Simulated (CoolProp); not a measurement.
A single-stage vapour-compression cycle with the fluid: evaporating at 230.15 K (dew point), condensing at 263.15 K (bubble point), superheat 2 K, subcooling 5 K, compressor efficiency 0.75, no pressure losses. The same conditions are run with several fluids, on thermodynamics alone (safety and materials aside).

Values from CoolProp's reference Helmholtz-energy equation of state of each fluid (CH2F2 (R32): Tillner-Roth 1997; R407C: Lemmon 2003; CHF3 (R23): Penoncello 2003; R134a: Tillner-Roth 1994; C2F6 (R116): Lemmon 2006; R1234yf: Lemmon 2022). Blends and air are pseudo-pure fits.

Problem. Rank CH2F2 (R32), R407C, CHF3 (R23), R134a, C2F6 (R116), R1234yf by cooling COP, highest first.

Solution. R134a (4.78), R1234yf (4.74), CH2F2 (R32) (4.61), CHF3 (R23) (4.34), C2F6 (R116) (4.11), R407C (3.82)

```tsv
fluid	pressure ratio	discharge temperature (K)	refrigerating effect (kJ/kg)	volumetric capacity (kJ/m³)
CH2F2 (R32)	3.77	323.6	328	1440
R407C	5.51	307.4	208	705
CHF3 (R23)	2.99	297.1	164	4330
R134a	4.60	288.2	193	457
C2F6 (R116)	2.90	269.0	69.6	2770
R1234yf	4.14	276.6	155	506
```
